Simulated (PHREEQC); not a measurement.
Part of a PHREEQC output (ion-association model, wateq4f.dat) (species under 1e-09 mol/kgw left out):

```
Initial solution 1.

-----------------------------Solution composition------------------------------

	Elements           Molality       Moles

	Cl                1.890e-03   1.890e-03
	Fe(3)             6.300e-04   6.300e-04
	Na                1.700e-03   1.700e-03
	Se(4)             4.500e-04   4.500e-04

----------------------------Description of solution----------------------------

                                       pH  =   5.196      Charge balance
                                       pe  =   4.000
                        Activity of water  =   1.000
                 Ionic strength (mol/kgw)  =   2.353e-03
                       Mass of water (kg)  =   1.000e+00
                 Total alkalinity (eq/kg)  =  -4.600e-04
                       Temperature (°C)  =  25.00
                  Electrical balance (eq)  =   8.751e-14
 Percent error, 100*(Cat-|An|)/(Cat+|An|)  =   0.00
                               Iterations  =   6
                                  Total H  = 1.110141e+02
                                  Total O  = 5.550882e+01

----------------------------Distribution of species----------------------------

                                               Log       Log       Log    mole V
   Species          Molality    Activity  Molality  Activity     Gamma  cm³/mol

   H+              6.687e-06   6.362e-06    -5.175    -5.196    -0.022      0.00
   OH-             1.661e-09   1.573e-09    -8.780    -8.803    -0.023     (0)
   H2O             5.551e+01   9.999e-01     1.744    -0.000     0.000     18.07
Cl            1.890e-03
   Cl-             1.890e-03   1.791e-03    -2.724    -2.747    -0.023     (0)
Fe(3)         6.300e-04
   Fe(OH)2+        6.047e-04   5.738e-04    -3.218    -3.241    -0.023     (0)
   FeOH+2          1.362e-05   1.103e-05    -4.866    -4.958    -0.092     (0)
   Fe(OH)3         1.161e-05   1.162e-05    -4.935    -4.935     0.000     (0)
   Fe+3            1.701e-08   1.087e-08    -7.769    -7.964    -0.195     (0)
   Fe2(OH)2+4      7.703e-09   3.273e-09    -8.113    -8.485    -0.372     (0)
   Fe(OH)4-        1.755e-09   1.665e-09    -8.756    -8.779    -0.023     (0)
   Fe3(OH)4+5      1.495e-09   3.923e-10    -8.825    -9.406    -0.581     (0)
Na            1.700e-03
   Na+             1.700e-03   1.612e-03    -2.770    -2.793    -0.023     (0)
Se(4)         4.500e-04
   HSeO3-          4.482e-04   4.249e-04    -3.349    -3.372    -0.023     (0)
   H2SeO3          1.519e-06   1.520e-06    -5.818    -5.818     0.000     (0)
   SeO3-2          2.616e-07   2.112e-07    -6.582    -6.675    -0.093     (0)

------------------------------Saturation indices-------------------------------

  Phase               SI** log IAP   log K(298 K,   1 atm)

  Fe(OH)2.7Cl.3     8.28      5.24   -3.04  Fe(OH)2.7Cl0.3
  Fe(OH)3(a)        2.73      7.63    4.89  Fe(OH)3
  Fe2(SeO3)3       -0.52    -35.95  -35.43  Fe2(SeO3)3
  Goethite          8.63      7.63   -1.00  FeOOH
  H2(g)           -18.39    -21.54   -3.15  H2
  H2O(g)           -1.51     -0.00    1.51  H2O
  Halite           -7.12     -5.54    1.58  NaCl
  Hematite         19.26     15.25   -4.01  Fe2O3
  Maghemite         8.86     15.25    6.39  Fe2O3
  O2(g)           -46.40    -49.29   -2.89  O2
  SeO2             -8.69    -17.07   -8.38  SeO2

**For a gas, SI = log10(fugacity). Fugacity = pressure * phi / 1 atm.
  For ideal gases, phi = 1.
```

Problem. What share of the Fe does its main species hold, and what mean charge does dissolved Fe carry?

Solution. Fe(OH)2+ holds 96 % of the Fe; over all its species the charge per Fe is 1.00.

This is a speciation only: nothing precipitates in the calculation. The solution is supersaturated, for example in Fe(OH)3(a), Hematite (slow to form), so a real one may precipitate; this is no full list. Rows of some solids may be left out of the saturation table. The pe isn't typed and stays at its default of 4, so the indices of metals, sulfur and redox gases mean little.
